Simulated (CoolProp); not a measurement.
A simple Rankine cycle with isopentane: condensing at 332.15 K, boiler at 1.97 MPa, turbine inlet 428.4 K, turbine efficiency 0.6, pump efficiency 0.6, no recuperator. Each further row changes one setting.

Values from CoolProp's reference Helmholtz-energy equation of state, Lemmon 2006. It is a short technical equation, of lower accuracy than the large ones.

| case | thermal efficiency (%) | net work (kJ/kg) | heat in (kJ/kg) | turbine exit temperature (K) | volume ratio over the turbine |
|---|---|---|---|---|---|
| as stated | 8.9 | 40.8 | 458 | 382.1 | 9.70 |
| turbine inlet 448.4 K | 8.8 | 45.4 | 516 | 406.9 | 8.88 |
| condensing temperature 324.15 K | 9.7 | 46.1 | 477 | 378.7 | 12.2 |
| boiler pressure 1.38 MPa | 7.8 | 37.6 | 485 | 396.3 | 5.83 |
| turbine efficiency 0.5 | 7.2 | 33.2 | 458 | 385.7 | 9.81 |
